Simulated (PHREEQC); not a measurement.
Metal-bearing waste water: an equilibrium model

Solution (20 °C): 0.0062 mol FeSO4, 0.00097 mol NaH2PO4 and 0.22 mol Na2SO4 per kg of water. Closed to the air; pH follows from the charge balance.

All values are PHREEQC results (ion-association model, phreeqc.dat), not measurements.

Give the saturation index SI = log(IAP/K) of Melanterite (FeSO4:7H2O), Vivianite (Fe3(PO4)2:8H2O), before anything precipitates. Which could form?

Melanterite -2.42; Vivianite +1.33. Supersaturated: Vivianite. (pH 5.18.)

A positive SI says that a solid can form, not how fast.
